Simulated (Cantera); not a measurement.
**Reactions in the system Cl-N-O-Ti**

Standard-state values (1 bar) from the NASA 1993 polynomials, evaluated with Cantera. Values are per mole of reaction as written; species without (g) are pure solids or liquids, kept so even where they would boil at 1 bar. TiN: taken at fixed stoichiometry.

5 Cl(g) + 2 TiOCl₂(g) + TiN = NO₂(g) + 3 TiCl₃

```csv
T (K),ΔH° (kJ),ΔS° (J/K),ΔG° (kJ),log10 K
300,-1308.7,-838.5,-1057.2,184.06
848,-1290.7,-804.7,-608.2,37.47
873,-1289.6,-803.6,-588.1,35.19
898,-1288.6,-802.4,-568.1,33.04
923,-1287.5,-801.2,-548.0,31.01
948,-1286.4,-800.0,-528.0,29.09
973,-1285.3,-798.8,-508.0,27.27
998,-1284.2,-797.7,-488.1,25.54
```
